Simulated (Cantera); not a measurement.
Feed: 1 mol TiO₂, 2.2 mol CH₄, 0.12 mol N₂, at 0.780 bar.

Points: T (K) = 1248, 1298, 1348, 1398, 1448, 1498, 1548, 1598, 1648, 1698.

Cantera's Mixture.equilibrate('TP', solver="vcs", rtol=1e-11, max_steps=5000) on the NASA tables stopped like this:

```
ERROR: FAILURE its = 5001!

*******************************************************************************
CanteraError thrown by MultiPhase::equilibrate:
VCS solver failed. Return code: -1
*******************************************************************************
```

### Question
What got this run through?

### Answer
One answer among several that fit: The failure is numerical, not chemical. The same input converged with solver="gibbs", rtol=1e-10, max_steps=50000, and the result passed a check of the equilibrium conditions:
```
log10 of partial pressures in bar; condensed amounts in mol
       T/K        H2        CO        N2       CH4       H2O         H       HCN       CO2       NH3     C(gr)    TiC(s)    TiN(s)  Ti2O3(b)  Ti3O5(b)  Ti4O7(s)
      1248    -0.147    -1.390    -1.704    -2.246    -3.350    -6.404    -4.831    -4.786    -4.885     1.918         0         0         0         0      0.25
      1298    -0.153    -1.272    -1.713    -2.405    -3.457    -6.047    -4.625    -4.819    -4.989     1.844         0         0         0    0.3333         0
      1348    -0.158    -1.175    -1.828    -2.550    -3.567    -5.715    -4.487    -4.875    -5.138     1.762         0   0.05309         0    0.3156         0
      1398    -0.168    -1.041    -2.165    -2.695    -3.631    -5.409    -4.478    -4.839    -5.399     1.602         0    0.1518         0    0.2827         0
      1448    -0.185    -0.914    -2.465    -2.847    -3.695    -5.128    -4.466    -4.799    -5.648     1.275   0.09766    0.1938         0    0.2362         0
      1498    -0.246    -0.688    -2.213    -3.130    -3.641    -4.888    -4.263    -4.494    -5.681         0    0.6079    0.1449         0   0.08242         0
      1548    -0.247    -0.684    -2.232    -3.410    -3.614    -4.635    -4.301    -4.496    -5.756         0    0.5902    0.1487    0.1305         0         0
      1598    -0.247    -0.683    -2.244    -3.667    -3.594    -4.397    -4.329    -4.507    -5.821         0    0.5893    0.1512    0.1297         0         0
      1648    -0.247    -0.683    -2.256    -3.907    -3.576    -4.174    -4.356    -4.517    -5.882         0    0.5883    0.1535    0.1291         0         0
      1698    -0.247    -0.683    -2.266    -4.133    -3.559    -3.963    -4.380    -4.527    -5.940         0    0.5873    0.1555    0.1286         0         0
```

The gas is ideal and each condensed phase is pure. Mutual solubility and eutectic melting of coexisting phases are not modelled. TiN, TiC: taken at fixed stoichiometry. Condensed phases not in the tables: Magnéli phases beyond Ti4O7, solid solutions among these carbides, nitrides and lower oxides.
